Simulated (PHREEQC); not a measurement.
Synthetic water in mg/kgw, 50 °C, pH 7.29: Na 3270; K 346; Ca 234; Mg 318; Cl 5610; S(6) as SO4 1170; Alkalinity as HCO3 34.8; Sr 15.

Valence states are taken as typed.

The numbers come from PHREEQC with the Pitzer model, pitzer.dat.

Each row changes one thing in this solution. Precipitation was switched off in this run.

```tsv
case	ionic strength (mol/kgw)	HCO3- (mol/kgw)	CO2 (mol/kgw)	CO3-2 (mol/kgw)	MgCO3 (mol/kgw)	MgOH+ (mol/kgw)	SI of Celestite (SrSO4)
as made	0.217	0.000558	3.89e-5	2.69e-6	2.29e-6	9.27e-7	-0.21
Alkalinity from 34.8 to 17.4 mg/kgw	0.217	0.000278	1.94e-5	[?]	1.14e-6	9.28e-7	-0.21
pH from 7.29 to 6.99 at the same alkalinity	0.217	0.000564	7.84e-5	1.36e-6	1.16e-6	[?]	-0.21
temperature from 50 to 15 °C at the same typed pH	0.217	0.000565	5.64e-5	1.49e-6	9.06e-7	5.40e-8	[?]
```

What belongs in the gaps?


- Alkalinity from 34.8 to 17.4 mg/kgw, CO3-2 (mol/kgw): 1.34e-6
- pH from 7.29 to 6.99 at the same alkalinity, MgOH+ (mol/kgw): 4.65e-7
- temperature from 50 to 15 °C at the same typed pH, SI of Celestite (SrSO4): -0.33

Complexes and solids missing from the database can't appear. At this temperature some constants are extrapolated from 25 °C, and those without enthalpy data are left unchanged.
